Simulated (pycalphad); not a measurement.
Source of the numbers: pycalphad with the COST 507 light-alloy database (1999); pressure 1 atm. The data set is of 1999 and partly superseded. Phase fractions are per mole of atoms.

Task: Give the equilibrium state of Al-16.32Si-1.5C (at.%) at 800 K.

Result: FCC_A1, fraction 0.815, with 0.98 Si, <0.01 C at.%; DIAMOND_A4, fraction 0.151, with >99.99 Si, <0.01 C at.%; AL4SIC4, fraction 0.034, with 11.1 Si, 44.4 C at.%.

Task: Give the equilibrium state of Al-16.32Si-1.5C (at.%) at 550 K.

Result: FCC_A1, fraction 0.805, with 0.04 Si, <0.01 C at.%; DIAMOND_A4, fraction 0.161, with >99.99 Si, <0.01 C at.%; AL8SIC7, fraction 0.034, with 6.2 Si, 43.8 C at.%.

Database names, with the compositions (at.%) that they take in these runs: AL8SIC7: Al 50 C 44 Si 6; AL4SIC4: Al 44 C 44 Si 11. FCC_A1 is fcc; DIAMOND_A4 is diamond (Si).
